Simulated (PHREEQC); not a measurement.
Part of a PHREEQC output (ion-association model, wateq4f.dat) (species under 1e-09 mol/kgw left out):

```
Initial solution 1.

-----------------------------Solution composition------------------------------

	Elements           Molality       Moles

	Al                7.110e-04   7.110e-04
	Ca                1.940e-03   1.940e-03
	Cl                1.500e-02   1.500e-02
	K                 1.270e-03   1.270e-03
	Mg                3.560e-03   3.560e-03
	Na                6.970e-02   6.970e-02
	Ni                7.650e-05   7.650e-05
	S(6)              3.610e-02   3.610e-02
	Sr                2.640e-05   2.640e-05

----------------------------Description of solution----------------------------

                                       pH  =   3.300
                                       pe  =   8.700
                        Activity of water  =   0.998
                 Ionic strength (mol/kgw)  =   1.040e-01
                       Mass of water (kg)  =   1.000e+00
                 Total alkalinity (eq/kg)  =  -1.727e-03
                       Temperature (°C)  =  50.00
                  Electrical balance (eq)  =  -1.165e-03
 Percent error, 100*(Cat-|An|)/(Cat+|An|)  =  -0.79
                               Iterations  =   7
                                  Total H  = 1.110142e+02
                                  Total O  = 5.565062e+01

----------------------------Distribution of species----------------------------

                                               Log       Log       Log    mole V
   Species          Molality    Activity  Molality  Activity     Gamma  cm³/mol

   H+              6.134e-04   5.012e-04    -3.212    -3.300    -0.088      0.00
   H2O             5.551e+01   9.979e-01     1.744    -0.001     0.000     18.23
Al            7.110e-04
   AlSO4+          4.875e-04   3.730e-04    -3.312    -3.428    -0.116     (0)
   Al(SO4)2-       1.650e-04   1.263e-04    -3.782    -3.899    -0.116     (0)
   Al+3            5.599e-05   9.093e-06    -4.252    -5.041    -0.789     (0)
   AlOH+2          2.306e-06   8.437e-07    -5.637    -6.074    -0.437     (0)
   Al(OH)2+        1.111e-07   8.644e-08    -6.954    -7.063    -0.109     (0)
   AlHSO4+2        6.349e-08   2.228e-08    -7.197    -7.652    -0.455     (0)
Ca            1.940e-03
   Ca+2            1.040e-03   3.849e-04    -2.983    -3.415    -0.432     (0)
   CaSO4           8.947e-04   9.164e-04    -3.048    -3.038     0.010     (0)
   CaHSO4+         5.109e-06   3.933e-06    -5.292    -5.405    -0.114     (0)
Cl            1.500e-02
   Cl-             1.500e-02   1.128e-02    -1.824    -1.948    -0.124     (0)
   NiCl+           5.497e-07   4.231e-07    -6.260    -6.374    -0.114     (0)
   NiCl2           1.692e-08   1.733e-08    -7.772    -7.761     0.010     (0)
K             1.270e-03
   K+              1.157e-03   8.700e-04    -2.937    -3.060    -0.124     (0)
   KSO4-           1.131e-04   8.794e-05    -3.947    -4.056    -0.109     (0)
Mg            3.560e-03
   MgSO4           2.159e-03   2.211e-03    -2.666    -2.655     0.010     (0)
   Mg+2            1.401e-03   5.414e-04    -2.854    -3.266    -0.413     (0)
Na            6.970e-02
   Na+             6.605e-02   5.093e-02    -1.180    -1.293    -0.113     (0)
   NaSO4-          3.654e-03   2.842e-03    -2.437    -2.546    -0.109     (0)
Ni            7.650e-05
   Ni+2            4.255e-05   1.493e-05    -4.371    -4.826    -0.455     (0)
   NiSO4           3.335e-05   3.415e-05    -4.477    -4.467     0.010     (0)
   NiCl+           5.497e-07   4.231e-07    -6.260    -6.374    -0.114     (0)
   Ni(SO4)2-2      4.122e-08   1.447e-08    -7.385    -7.840    -0.455     (0)
   NiCl2           1.692e-08   1.733e-08    -7.772    -7.761     0.010     (0)
S(6)          3.610e-02
   SO4-2           2.730e-02   9.619e-03    -1.564    -2.017    -0.453     (0)
   NaSO4-          3.654e-03   2.842e-03    -2.437    -2.546    -0.109     (0)
   MgSO4           2.159e-03   2.211e-03    -2.666    -2.655     0.010     (0)
   HSO4-           1.111e-03   8.497e-04    -2.954    -3.071    -0.116     (0)
   CaSO4           8.947e-04   9.164e-04    -3.048    -3.038     0.010     (0)
   AlSO4+          4.875e-04   3.730e-04    -3.312    -3.428    -0.116     (0)
   Al(SO4)2-       1.650e-04   1.263e-04    -3.782    -3.899    -0.116     (0)
   KSO4-           1.131e-04   8.794e-05    -3.947    -4.056    -0.109     (0)
   NiSO4           3.335e-05   3.415e-05    -4.477    -4.467     0.010     (0)
   SrSO4           1.248e-05   1.278e-05    -4.904    -4.893     0.010     (0)
   CaHSO4+         5.109e-06   3.933e-06    -5.292    -5.405    -0.114     (0)
   AlHSO4+2        6.349e-08   2.228e-08    -7.197    -7.652    -0.455     (0)
   Ni(SO4)2-2      4.122e-08   1.447e-08    -7.385    -7.840    -0.455     (0)
Sr            2.640e-05
   Sr+2            1.392e-05   5.193e-06    -4.856    -5.285    -0.428     (0)
   SrSO4           1.248e-05   1.278e-05    -4.904    -4.893     0.010     (0)

------------------------------Saturation indices-------------------------------

  Phase               SI** log IAP   log K(323 K,   1 atm)

  Al(OH)3(a)       -4.44      4.86    9.30  Al(OH)3
  AlumK            -7.39    -12.15   -4.76  KAl(SO4)2:12H2O
  Alunite           1.83     -2.42   -4.25  KAl3(SO4)2(OH)6
  Basaluminite    -11.89     10.81   22.70  Al4(OH)10SO4
  Boehmite         -2.13      4.86    6.99  AlOOH
  Brucite         -11.97      3.33   15.30  Mg(OH)2
  Bunsenite        -9.32      1.77   11.09  NiO
  Celestite        -0.56     -7.30   -6.74  SrSO4
  Diaspore         -0.62      4.86    5.48  AlOOH
  Epsomite         -3.31     -5.29   -1.98  MgSO4:7H2O
  Gibbsite         -1.96      4.86    6.82  Al(OH)3
  Gypsum           -0.81     -5.43   -4.62  CaSO4:2H2O
  H2(g)           -24.00    -27.25   -3.25  H2
  H2O(g)           -0.91     -0.00    0.91  H2O
  Halite           -4.87     -3.24    1.63  NaCl
  Jurbanite        -0.53     -3.76   -3.23  AlOHSO4
  Mirabilite       -4.57     -4.61   -0.04  Na2SO4:10H2O
  Morenosite       -4.66     -6.85   -2.19  NiSO4:7H2O
  Ni(OH)2         -10.75      1.77   12.53  Ni(OH)2
  Ni4(OH)6SO4     -33.53     -1.53   32.00  Ni4(OH)6SO4
  O2(g)           -27.41    -30.44   -3.03  O2
  Portlandite     -17.86      3.18   21.04  Ca(OH)2
  Retgersite       -4.87     -6.85   -1.98  NiSO4:6H2O
  Thenardite       -4.39     -4.60   -0.21  Na2SO4

**For a gas, SI = log10(fugacity). Fugacity = pressure * phi / 1 atm.
  For ideal gases, phi = 1.
```

What share of the Na does its main species hold, and what mean charge does dissolved Na carry?

Na+ holds 95 % of the Na; over all its species the charge per Na is 0.90.

No solid was allowed to form. Away from 25 °C the constants follow the database's enthalpies or fits; those with neither stay at their 25 °C values. Rows of some solids may be left out of the saturation table. Solids whose constants lack an enthalpy keep their 25 °C log K in the table.
